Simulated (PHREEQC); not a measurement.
PHREEQC input (ion-association model, phreeqc.dat):

```
SOLUTION 1
  temp 40
  units mmol/kgw
  pH 7 charge
  Cl 28.92
  Na 0.32
  Cu(2) 1.8
  C(4) 1 CO2(g) -2
END
```

Output (species under 1e-12 mol/kgw left out):

```
Initial solution 1.

-----------------------------Solution composition------------------------------

	Elements           Molality       Moles

	C(4)              2.355e-04   2.355e-04  Equilibrium with CO2(g)
	Cl                2.892e-02   2.892e-02
	Cu(2)             1.800e-03   1.800e-03
	Na                3.200e-04   3.200e-04

----------------------------Description of solution----------------------------

                                       pH  =   1.662      Charge balance
                                       pe  =   4.000
    Specific Conductance (µS/cm,  40°C)  = 13487
                        Density (g/cm³)  =   0.99290
                               Volume (L)  =   1.00834
                        Activity of water  =   0.999
                 Ionic strength (mol/kgw)  =   3.044e-02
                       Mass of water (kg)  =   1.000e+00
                 Total alkalinity (eq/kg)  =  -2.500e-02
                       Total CO2 (mol/kg)  =   2.355e-04
                       Temperature (°C)  =  40.00
                  Electrical balance (eq)  =   2.514e-16
 Percent error, 100*(Cat-|An|)/(Cat+|An|)  =   0.00
                               Iterations  =   8
                                  Total H  = 1.110374e+02
                                  Total O  = 5.550669e+01

----------------------------Distribution of species----------------------------

                                               Log       Log       Log    mole V
   Species          Molality    Activity  Molality  Activity     Gamma  cm³/mol

   H+              2.500e-02   2.177e-02    -1.602    -1.662    -0.060      0.00
   OH-             1.601e-12   1.344e-12   -11.796   -11.872    -0.076     -3.60
   H2O             5.551e+01   9.990e-01     1.744    -0.000     0.000     18.16
C(4)          2.355e-04
   CO2             2.354e-04   2.371e-04    -3.628    -3.625     0.003     35.16
   HCO3-           6.443e-09   5.487e-09    -8.191    -8.261    -0.070     25.67
   CuHCO3+         2.890e-09   2.442e-09    -8.539    -8.612    -0.073     (0)
   (CO2)2          1.614e-09   1.625e-09    -8.792    -8.789     0.003     70.32
Cl            2.892e-02
   Cl-             2.878e-02   2.421e-02    -1.541    -1.616    -0.075     18.44
   CuCl+           1.382e-04   1.165e-04    -3.860    -3.934    -0.074     -2.39
   CuCl2           1.755e-06   1.767e-06    -5.756    -5.753     0.003     45.31
   CuCl3-          2.319e-10   1.955e-10    -9.635    -9.709    -0.074     (0)
Cu(2)         1.800e-03
   Cu+2            1.660e-03   8.881e-04    -2.780    -3.052    -0.272    -26.41
   CuCl+           1.382e-04   1.165e-04    -3.860    -3.934    -0.074     -2.39
   CuCl2           1.755e-06   1.767e-06    -5.756    -5.753     0.003     45.31
   CuHCO3+         2.890e-09   2.442e-09    -8.539    -8.612    -0.073     (0)
   CuOH+           4.837e-10   4.077e-10    -9.315    -9.390    -0.074     (0)
   CuCl3-          2.319e-10   1.955e-10    -9.635    -9.709    -0.074     (0)
Na            3.200e-04
   Na+             3.200e-04   2.714e-04    -3.495    -3.566    -0.072     -0.64

------------------------------Saturation indices-------------------------------

  Phase               SI** log IAP   log K(313 K,   1 atm)

  CO2(g)           -2.00     -3.63   -1.63  CO2	 Pressure   0.0 atm, phi 1.000
  H2(g)           -11.41    -14.54   -3.13  H2
  H2O(g)           -1.14     -0.00    1.14  H2O
  Halite           -6.76     -5.18    1.58  NaCl
  O2(g)           -55.71    -58.70   -2.98  O2

**For a gas, SI = log10(fugacity). Fugacity = pressure * phi / 1 atm.
  For ideal gases, phi = 1.
```

Precipitation was switched off in this run. Away from 25 °C the constants follow the database's enthalpies or fits; those with neither stay at their 25 °C values. Rows of some solids may be left out of the saturation table. The pe isn't typed and stays at its default of 4, so the indices of metals, sulfur and redox gases mean little. Solids whose constants lack an enthalpy keep their 25 °C log K in the table.
